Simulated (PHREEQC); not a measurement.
PHREEQC input (Pitzer model, pitzer.dat):

```
SOLUTION 1
  temp 25
  units mg/kgw
  pH 2.87
  Na 1480
  K 822
  Ca 39.6
  Mg 87.5
  Cl 654
  S(6) 3990 as SO4
  Li 1.5
END
```

Output (species under 1e-08 mol/kgw left out):

```
Initial solution 1.

-----------------------------Solution composition------------------------------

	Elements           Molality       Moles

	Ca                9.880e-04   9.880e-04
	Cl                1.845e-02   1.845e-02
	K                 2.102e-02   2.102e-02
	Li                2.161e-04   2.161e-04
	Mg                3.600e-03   3.600e-03
	Na                6.438e-02   6.438e-02
	S(6)              4.153e-02   4.153e-02

----------------------------Description of solution----------------------------

                                       pH  =   2.870
                                       pe  =   4.000
    Specific Conductance (µS/cm,  25°C)  = 10156
                        Density (g/cm³)  =   1.00301
                               Volume (L)  =   1.00406
                        Activity of water  =   0.998
                 Ionic strength (mol/kgw)  =   1.423e-01
                       Mass of water (kg)  =   1.000e+00
                 Total alkalinity (eq/kg)  =  -3.839e-03
                       Temperature (°C)  =  25.00
                  Electrical balance (eq)  =  -2.885e-03
 Percent error, 100*(Cat-|An|)/(Cat+|An|)  =  -1.47
                               Iterations  =   9
                         Gamma iterations  =   3
                      Osmotic coefficient  =   0.83756
                         Density of water  =   0.99704
                                  Total H  = 1.110163e+02
                                  Total O  = 5.567236e+01

----------------------------Distribution of species----------------------------

                                                    MacInnes  MacInnes
                                MacInnes       Log       Log       Log    mole V
   Species          Molality    Activity  Molality  Activity     Gamma  cm³/mol

   H+              1.900e-03   1.349e-03    -2.721    -2.870    -0.149      0.00
   H2O             5.551e+01   9.977e-01     1.744    -0.001     0.000     18.07
Ca            9.880e-04
   Ca+2            9.880e-04   1.906e-04    -3.005    -3.720    -0.715    -17.33
Cl            1.845e-02
   Cl-             1.845e-02   1.369e-02    -1.734    -1.864    -0.129     18.39
K             2.102e-02
   K+              2.102e-02   1.524e-02    -1.677    -1.817    -0.140      9.29
Li            2.161e-04
   Li+             2.161e-04   1.631e-04    -3.665    -3.788    -0.122     -1.09
Mg            3.600e-03
   Mg+2            3.600e-03   8.519e-04    -2.444    -3.070    -0.626    -21.03
Na            6.438e-02
   Na+             6.438e-02   4.735e-02    -1.191    -1.325    -0.133     -1.02
S(6)          4.153e-02
   SO4-2           3.960e-02   1.123e-02    -1.402    -1.950    -0.547     16.14
   HSO4-           1.938e-03   1.443e-03    -2.713    -2.841    -0.128     40.59

------------------------------Saturation indices-------------------------------

  Phase               SI** log IAP   log K(298 K,   1 atm)

  Arcanite         -3.70     -5.58   -1.88  K2SO4
  Bischofite      -11.40     -6.80    4.59  MgCl2:6H2O
  Brucite         -14.44    -25.32  -10.88  Mg(OH)2
  Carnallite      -14.91    -10.48    4.42  KMgCl3:6H2O
  Epsomite         -3.18     -5.03   -1.85  MgSO4:7H2O
  Glaserite        -6.87    -10.68   -3.80  NaK3(SO4)2
  Glauberite       -4.92    -10.27   -5.35  Na2Ca(SO4)2
  Goergeyite       -4.56    -33.93  -29.37  K2Ca5(SO4)6H2O
  Gypsum           -1.07     -5.67   -4.60  CaSO4:2H2O
  H2O(g)           -1.50     -0.00    1.50  H2O
  Halite           -4.77     -3.19    1.58  NaCl
  Hexahydrite      -3.46     -5.03   -1.57  MgSO4:6H2O
  Kainite          -8.51     -8.70   -0.19  KMgClSO4:3H2O
  Kieserite        -4.75     -5.02   -0.27  MgSO4:H2O
  Leonhardite      -4.14     -5.02   -0.89  MgSO4:4H2O
  Leonite          -6.63    -10.61   -3.98  K2Mg(SO4)2:4H2O
  MgCl2_2H2O      -21.36     -6.80   14.56  MgCl2:2H2O
  MgCl2_4H2O      -13.78     -6.80    6.98  MgCl2:4H2O
  Mirabilite       -3.37     -4.61   -1.24  Na2SO4:10H2O
  Misenite        -34.60    -45.40  -10.81  K8H6(SO4)7
  Pentahydrite     -3.74     -5.02   -1.28  MgSO4:5H2O
  Polyhalite       -8.20    -21.94  -13.74  K2MgCa2(SO4)4:2H2O
  Portlandite     -20.78    -25.97   -5.19  Ca(OH)2
  Schoenite        -6.28    -10.61   -4.33  K2Mg(SO4)2:6H2O
  Sylvite          -4.58     -3.68    0.90  KCl
  Syngenite        -4.82    -11.25   -6.43  K2Ca(SO4)2:H2O
  Thenardite       -4.30     -4.60   -0.30  Na2SO4

**For a gas, SI = log10(fugacity). Fugacity = pressure * phi / 1 atm.
  For ideal gases, phi = 1.
```

This is a speciation only: nothing precipitates in the calculation. Species that the database lacks are ignored. Rows of some solids may be left out of the saturation table. The pe isn't typed and stays at its default of 4, so the indices of metals, sulfur and redox gases mean little.
